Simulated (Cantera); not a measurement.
What does this Cantera script print?

```python
import numpy as np
import cantera as ct

gas = ct.Solution("gri30.yaml")
gas.TPX = 1200, 610000, {'C2H4': 0.023, 'O2': 0.011, 'N2': 1}
reactor = ct.IdealGasConstPressureReactor(gas, energy="off", clone=False)
net = ct.ReactorNet([reactor])
net.rtol, net.atol = 1e-08, 1e-18
show = ['C2H4', 'O2', 'CH4', 'HO2', 'CH2O', 'H2O2']
times = np.geomspace(0.0001, 200, 10)

steps = ct.SolutionArray(gas, extra=["t"])
rows = []
print(f"{'t/s':>10s}{'T/K':>9s}{'P/Pa':>11s}" + "".join(f"{s:>11s}" for s in show))
for t in times:
    while net.time < t:
        t_next = net.step()
        steps.append(gas.state, t=t_next)
    rows.append([np.interp(t, steps.t, y) for y in (steps.T, steps.P, *steps(*show).X.T)])
    print(f"{t:10.3e}{rows[-1][0]:9.1f}{rows[-1][1]:11.4g}" + "".join(f"{x:11.3e}" for x in rows[-1][2:]))
rate = np.gradient(steps.T, steps.t)
print("integrator steps:", len(steps.t))
if steps.T.max() > steps.T[0] + 200:
    print(f"time of steepest temperature rise: {steps.t[rate.argmax()]:.4e} s")
gas.TPX = 1200, 610000, {'C2H4': 0.023, 'O2': 0.011, 'N2': 1}
gas.equilibrate("TP")
print(f"equilibrium (TP): T = {gas.T:.1f} K  " + "  ".join(f"{s} {gas[s].X[0]:.3e}" for s in show))
```

Output:

```
       t/s      T/K       P/Pa       C2H4         O2        CH4        HO2       CH2O       H2O2
 1.000e-04   1200.0    6.1e+05  2.224e-02  1.064e-02  3.292e-11  3.078e-10  1.133e-10  2.598e-16
 5.013e-04   1200.0    6.1e+05  2.224e-02  1.064e-02  4.033e-08  2.496e-07  9.713e-08  2.173e-10
 2.513e-03   1200.0    6.1e+05  1.231e-02  8.858e-04  1.604e-03  2.205e-06  2.808e-04  1.783e-07
 1.260e-02   1200.0    6.1e+05  1.101e-02  8.981e-05  2.421e-03  8.969e-08  4.546e-05  2.401e-09
 6.316e-02   1200.0    6.1e+05  9.986e-03  4.235e-06  3.045e-03  2.083e-09  2.638e-06  4.474e-11
 3.166e-01   1200.0    6.1e+05  8.126e-03  5.579e-09  3.456e-03  1.547e-12  6.992e-08  3.771e-14
 1.587e+00   1200.0    6.1e+05  6.051e-03  1.310e-17  3.774e-03  1.185e-19  2.232e-09  1.810e-17
 7.958e+00   1200.0    6.1e+05  5.392e-03  1.096e-18  4.794e-03  8.360e-21  2.407e-09  1.137e-17
 3.989e+01   1200.0    6.1e+05  4.420e-03  6.034e-19  7.088e-03  2.799e-21  2.770e-09  4.052e-18
 2.000e+02   1200.0    6.1e+05  3.307e-03  4.249e-19  9.999e-03  1.161e-21  3.028e-09  9.696e-19
integrator steps: 2666
equilibrium (TP): T = 1200.0 K  C2H4 6.102e-04  O2 6.732e-28  CH4 1.184e-02  HO2 2.364e-31  CH2O 8.611e-10  H2O2 1.064e-28
```

Model: GRI-Mech 3.0 (53 species, 325 reactions), integrated in Cantera. GRI-Mech 3.0 was tuned for natural gas; its chemistry of ethylene as a main component is partial and can be far from experiment. GRI-Mech 3.0 stops at C3 and has no aromatics, soot or wall deposition, so with more carbon than oxygen in the feed, carbon stays in small species such as C2H2 where larger ones or solid carbon would form.
